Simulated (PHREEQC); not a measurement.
A PHREEQC input (ion-association model, wateq4f.dat):

```
SOLUTION 1
  temp 22
  units mg/kgw
  pH 6.87
  pe 9.3
  Na 0.0643
  K 0.000196
  Ca 0.396
  Mg 0.0214
  Cl 0.0377
  S(6) 0.193 as S
  Alkalinity 1.24 as HCO3
  O(0) 0.0045
  Cu(2) 0.00121
  Sr 0.000785
  B 4.37e-05
END
USE solution 1
EQUILIBRIUM_PHASES 1
  Gypsum 0 0
  Celestite 0 0
  CO2(g) -3.4 10
END
```

The run finishes without an error or a warning.

Its last state differs from that of the intended input:

| quantity | as run | intended |
|---|---|---|
| ionic strength (mol/kgw) | 4.60e-5 | 3.80e-5 |
| CaSO4 (mol/kgw) | 1.08e-8 | 3.63e-9 |
| MgSO4 (mol/kgw) | 1.07e-9 | 3.61e-10 |
| HSO4- (mol/kgw) | 1.65e-10 | 5.51e-11 |
| NaSO4- (mol/kgw) | 8.00e-11 | 2.68e-11 |

**Question.** One thing in the input isn't as intended. What explains the difference?

**Answer.** Several could match; the one computed here: The fault: sulfate typed 'as S' though the number is for SO4. The line should read `as SO4` where the input has `as S`.
